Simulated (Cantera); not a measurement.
A freely propagating, adiabatic, planar premixed flame of 9.15 % C2H4, 21.1 % O2, 69.7 % N2, equivalence ratio 1.3, unburnt at 623 K and 1.18 atm; multicomponent transport, grid criteria slope 0.08 and curve 0.16, no radiation.

Computed with Cantera and GRI-Mech 3.0 (53 species, 325 reactions). GRI-Mech 3.0 was tuned for natural gas; its chemistry of ethylene as a main component is partial and can be far from experiment. Burning velocities carry a grid error of a few per cent, more on coarse grids.

Problem. Predict: laminar burning velocity; thermal thickness; peak x(C2H); peak x(H2O2); peak x(CH2CO); peak x(CH3).

Solution. 
- laminar burning velocity = 329 cm/s
- thermal thickness = 0.172 mm
- peak x(C2H) = 3.88e-5
- peak x(H2O2) = 0.000134
- peak x(CH2CO) = 0.00500
- peak x(CH3) = 0.00206
